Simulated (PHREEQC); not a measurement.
Part of a PHREEQC output (ion-association model, wateq4f.dat) (species under 1e-09 mol/kgw left out):

```
Initial solution 1.

-----------------------------Solution composition------------------------------

	Elements           Molality       Moles

	C(4)              7.600e-03   7.600e-03
	Cl                6.700e-02   6.700e-02
	K                 1.320e-01   1.320e-01
	Na                7.460e-02   7.460e-02
	P                 6.600e-02   6.600e-02

----------------------------Description of solution----------------------------

                                       pH  =   8.726      Charge balance
                                       pe  =   4.000
                        Activity of water  =   0.994
                 Ionic strength (mol/kgw)  =   2.601e-01
                       Mass of water (kg)  =   1.000e+00
                 Total alkalinity (eq/kg)  =   7.360e-02
                       Total CO2 (mol/kg)  =   7.600e-03
                       Temperature (°C)  =  25.00
                  Electrical balance (eq)  =  -5.190e-11
 Percent error, 100*(Cat-|An|)/(Cat+|An|)  =  -0.00
                               Iterations  =   9
                                  Total H  = 1.110860e+02
                                  Total O  = 5.579300e+01

----------------------------Distribution of species----------------------------

                                               Log       Log       Log    mole V
   Species          Molality    Activity  Molality  Activity     Gamma  cm³/mol

   OH-             7.730e-06   5.299e-06    -5.112    -5.276    -0.164     (0)
   H+              2.385e-09   1.878e-09    -8.623    -8.726    -0.104      0.00
   H2O             5.551e+01   9.942e-01     1.744    -0.003     0.000     18.07
C(4)          7.600e-03
   HCO3-           6.835e-03   4.991e-03    -2.165    -2.302    -0.137     (0)
   CO3-2           4.384e-04   1.246e-04    -3.358    -3.904    -0.546     (0)
   NaCO3-          1.673e-04   1.222e-04    -3.777    -3.913    -0.137     (0)
   NaHCO3          1.392e-04   1.477e-04    -3.857    -3.831     0.026     (0)
   CO2             1.997e-05   2.120e-05    -4.700    -4.674     0.026     (0)
Cl            6.700e-02
   Cl-             6.700e-02   4.635e-02    -1.174    -1.334    -0.160     (0)
K             1.320e-01
   K+              1.282e-01   8.868e-02    -0.892    -1.052    -0.160     (0)
   KHPO4-          3.806e-03   2.779e-03    -2.420    -2.556    -0.137     (0)
Na            7.460e-02
   Na+             7.203e-02   5.264e-02    -1.142    -1.279    -0.136     (0)
   NaHPO4-         2.259e-03   1.650e-03    -2.646    -2.783    -0.137     (0)
   NaCO3-          1.673e-04   1.222e-04    -3.777    -3.913    -0.137     (0)
   NaHCO3          1.392e-04   1.477e-04    -3.857    -3.831     0.026     (0)
P             6.600e-02
   HPO4-2          5.920e-02   1.607e-02    -1.228    -1.794    -0.566     (0)
   KHPO4-          3.806e-03   2.779e-03    -2.420    -2.556    -0.137     (0)
   NaHPO4-         2.259e-03   1.650e-03    -2.646    -2.783    -0.137     (0)
   H2PO4-          6.659e-04   4.862e-04    -3.177    -3.313    -0.137     (0)
   PO4-3           7.249e-05   3.858e-06    -4.140    -5.414    -1.274     (0)

------------------------------Saturation indices-------------------------------

  Phase               SI** log IAP   log K(298 K,   1 atm)

  CO2(g)           -3.21     -4.67   -1.47  CO2
  H2(g)           -25.45    -28.60   -3.15  H2
  H2O(g)           -1.51     -0.00    1.51  H2O
  Halite           -4.19     -2.61    1.58  NaCl
  Nahcolite        -3.03     -3.58   -0.55  NaHCO3
  Natron           -5.18     -6.49   -1.31  Na2CO3:10H2O
  O2(g)           -32.29    -35.18   -2.89  O2
  Thermonatrite    -6.59     -6.46    0.12  Na2CO3:H2O
  Trona            -9.25    -10.05   -0.80  NaHCO3:Na2CO3:2H2O

**For a gas, SI = log10(fugacity). Fugacity = pressure * phi / 1 atm.
  For ideal gases, phi = 1.
```

What share of the C does its main species hold, and what mean charge does dissolved C carry?

HCO3- holds 90 % of the C; over all its species the charge per C is -1.04.

This is a speciation only: nothing precipitates in the calculation. Species that the database lacks are ignored. H3PO4, which wateq4f.dat lacks, is added to it with the constant of phreeqc.dat. Rows of some solids may be left out of the saturation table. The pe isn't typed and stays at its default of 4, so the indices of metals, sulfur and redox gases mean little.
